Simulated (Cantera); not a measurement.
Cantera with NASA thermochemical tables; ideal gases at 1 bar, condensed phases pure. Values are per mole of reaction as written; species without (g) are pure solids or liquids, kept so even where they would boil at 1 bar.

H₂O(g) + Sr + O(g) ⇌ Sr(OH)₂

| T (K) | ΔH° (kJ) | ΔS° (J/K) | ΔG° (kJ) | log10 K |
|---|---|---|---|---|
| 525 | -974.9 | -305.0 | -814.7 | 81.06 |
| 575 | -973.7 | -303.0 | -799.5 | 72.63 |
| 625 | (withheld) | (withheld) | (withheld) | (withheld) |
| 675 | (withheld) | (withheld) | (withheld) | (withheld) |
| 725 | -968.6 | -295.2 | -754.6 | 54.37 |

**Question.** Some entries are withheld; supply them.

**Answer.** 
- 625, ΔH° (kJ): -972.3
- 625, ΔS° (J/K): -300.7
- 625, ΔG° (kJ): -784.4
- 625, log10 K: 65.56
- 675, ΔH° (kJ): -970.6
- 675, ΔS° (J/K): -298.0
- 675, ΔG° (kJ): -769.4
- 675, log10 K: 59.54
